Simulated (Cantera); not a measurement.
A Cantera script and its output.

```python
import numpy as np
import cantera as ct

gas = ct.Solution("gri30.yaml")
gas.TPX = 450, 500000, {'C2H6': 1, 'O2': 3.5, 'N2': 13.2, 'H2': 0.031}
flame = ct.FreeFlame(gas, width=0.013)
flame.set_refine_criteria(ratio=3, slope=0.08, curve=0.16)
flame.transport_model = "mixture-averaged"
flame.solve(loglevel=0, auto=True)
z, T = flame.grid, flame.T
thick = (T[-1] - T[0]) / np.gradient(T, z).max()
show = ['C2H6', 'O2', 'H2', 'CH2', 'NO', 'HO2']
print(f"laminar burning velocity  {flame.velocity[0] * 100:.3f} cm/s")
print(f"burnt temperature         {T[-1]:.1f} K")
print(f"thermal thickness         {thick * 1e3:.4f} mm")
print(f"grid points               {len(z)}")
z0 = z[flame.heat_release_rate.argmax()]
print(f"{'z/mm':>9s}{'T/K':>9s}{'u/(m/s)':>9s}" + "".join(f"{s:>11s}" for s in show))
rows = []
for k in (-3, -2, -1.5, -1, -0.5, -0.25, 0, 0.25, 0.5, 1, 2, 4, 8):
    zz = z0 + k * thick
    rows.append([k * thick, np.interp(zz, z, T), np.interp(zz, z, flame.velocity),
                 *(np.interp(zz, z, flame.X[gas.species_index(s)]) for s in show)])
    print(f"{rows[-1][0] * 1e3:9.3f}{rows[-1][1]:9.1f}{rows[-1][2]:9.3f}" + "".join(f"{x:11.3e}" for x in rows[-1][3:]))
```

Result:

```
laminar burning velocity  55.267 cm/s
burnt temperature         2383.4 K
thermal thickness         0.0908 mm
grid points               143
     z/mm      T/K  u/(m/s)       C2H6         O2         H2        CH2         NO        HO2
   -0.272    450.5    0.554  5.635e-02  1.972e-01  2.626e-03  3.348e-24  2.915e-10  2.052e-07
   -0.182    453.2    0.558  5.625e-02  1.967e-01  3.954e-03  6.524e-22  2.118e-09  1.454e-06
   -0.136    463.2    0.571  5.603e-02  1.955e-01  5.525e-03  1.884e-19  1.001e-08  6.476e-06
   -0.091    529.1    0.657  5.459e-02  1.893e-01  8.564e-03  5.318e-16  9.299e-08  4.846e-05
   -0.045    935.9    1.188  3.976e-02  1.505e-01  1.338e-02  2.667e-09  2.277e-06  4.667e-04
   -0.023   1372.3    1.776  1.750e-02  1.061e-01  1.580e-02  1.764e-06  8.052e-06  4.959e-04
    0.000   1800.7    2.362  9.855e-04  5.755e-02  1.544e-02  4.405e-05  1.674e-05  1.801e-04
    0.023   1992.4    2.608  1.485e-06  3.118e-02  1.139e-02  1.535e-05  2.810e-05  3.442e-05
    0.045   2069.0    2.693  4.589e-10  2.197e-02  9.486e-03  7.493e-07  3.652e-05  1.825e-05
    0.091   2156.5    2.788  5.956e-15  1.607e-02  8.485e-03  1.894e-09  4.620e-05  1.085e-05
    0.182   2242.9    2.884  4.579e-21  1.197e-02  7.020e-03  2.030e-13  5.893e-05  5.932e-06
    0.363   2311.3    2.960 -1.187e-27  8.754e-03  5.392e-03  8.155e-16  7.705e-05  3.134e-06
    0.726   2354.3    3.006 -8.593e-28  6.548e-03  4.257e-03  2.528e-16  1.026e-04  1.864e-06
```

Model: GRI-Mech 3.0 (53 species, 325 reactions), integrated in Cantera. Burning velocities carry a grid error of a few per cent, more on coarse grids.
